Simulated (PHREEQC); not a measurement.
PHREEQC input (ion-association model, wateq4f.dat):

```
SOLUTION_SPECIES
  PO4-3 + 3H+ = H3PO4  # constants of phreeqc.dat
    -log_k 21.721
    -delta_h -10.1 kJ
SOLUTION 1
  temp 25
  units mmol/kgw
  pH 7 charge
  Se(4) 17
  Na 34
  P 3.6
END
```

Output:

```
Initial solution 1.

-----------------------------Solution composition------------------------------

	Elements           Molality       Moles

	Na                3.400e-02   3.400e-02
	P                 3.600e-03   3.600e-03
	Se(4)             1.700e-02   1.700e-02

----------------------------Description of solution----------------------------

                                       pH  =   8.395      Charge balance
                                       pe  =   4.000
                        Activity of water  =   0.999
                 Ionic strength (mol/kgw)  =   4.719e-02
                       Mass of water (kg)  =   1.000e+00
                 Total alkalinity (eq/kg)  =  -3.600e-03
                       Temperature (°C)  =  25.00
                  Electrical balance (eq)  =   5.667e-14
 Percent error, 100*(Cat-|An|)/(Cat+|An|)  =   0.00
                               Iterations  =   8
                                  Total H  = 1.110232e+02
                                  Total O  = 5.557162e+01

----------------------------Distribution of species----------------------------

                                               Log       Log       Log    mole V
   Species          Molality    Activity  Molality  Activity     Gamma  cm³/mol

   OH-             3.046e-06   2.484e-06    -5.516    -5.605    -0.089     (0)
   H+              4.703e-09   4.027e-09    -8.328    -8.395    -0.067      0.00
   H2O             5.551e+01   9.991e-01     1.744    -0.000     0.000     18.07
H(0)          2.271e-28
   H2              1.135e-28   1.148e-28   -27.945   -27.940     0.005     (0)
Na            3.400e-02
   Na+             3.390e-02   2.802e-02    -1.470    -1.553    -0.083     (0)
   NaHPO4-         1.044e-04   8.681e-05    -3.981    -4.061    -0.080     (0)
O(0)          6.248e-37
   O2              3.124e-37   3.158e-37   -36.505   -36.501     0.005     (0)
P             3.600e-03
   HPO4-2          3.371e-03   1.589e-03    -2.472    -2.799    -0.327     (0)
   H2PO4-          1.239e-04   1.030e-04    -3.907    -3.987    -0.080     (0)
   NaHPO4-         1.044e-04   8.681e-05    -3.981    -4.061    -0.080     (0)
   PO4-3           9.662e-07   1.779e-07    -6.015    -6.750    -0.735     (0)
   H3PO4           6.043e-11   6.109e-11   -10.219   -10.214     0.005     (0)
Se(4)         1.700e-02
   SeO3-2          9.920e-03   4.585e-03    -2.003    -2.339    -0.335     (0)
   HSeO3-          7.080e-03   5.838e-03    -2.150    -2.234    -0.084     (0)
   H2SeO3          1.308e-08   1.322e-08    -7.884    -7.879     0.005     (0)

------------------------------Saturation indices-------------------------------

  Phase               SI** log IAP   log K(298 K,   1 atm)

  H2(g)           -24.79    -27.94   -3.15  H2
  H2O(g)           -1.51     -0.00    1.51  H2O
  O2(g)           -33.61    -36.50   -2.89  O2
  SeO2            -10.75    -19.13   -8.38  SeO2

**For a gas, SI = log10(fugacity). Fugacity = pressure * phi / 1 atm.
  For ideal gases, phi = 1.
```

Precipitation was switched off in this run. H3PO4, which wateq4f.dat lacks, is added to it with the constant of phreeqc.dat. Rows of some solids may be left out of the saturation table. The pe isn't typed and stays at its default of 4, so the indices of metals, sulfur and redox gases mean little.
